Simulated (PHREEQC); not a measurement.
A solution holds 1.7 mmol/kgw CdCl2, 1 mmol/kgw NaCl and 32 mmol/kgw FeSO4, at 25 °C. Closed to the air; pH follows from the charge balance.

Computed with PHREEQC (ion-association model, wateq4f.dat).

Problem. Give the saturation index SI = log(IAP/K) of CdOHCl (CdOHCl), Melanterite (FeSO4:7H2O), Cd(OH)2 (Cd(OH)2), before anything precipitates. Which could form?

Solution. CdOHCl -3.62; Melanterite -1.97; Cd(OH)2 -5.36. All of them are undersaturated. (pH 5.90.)
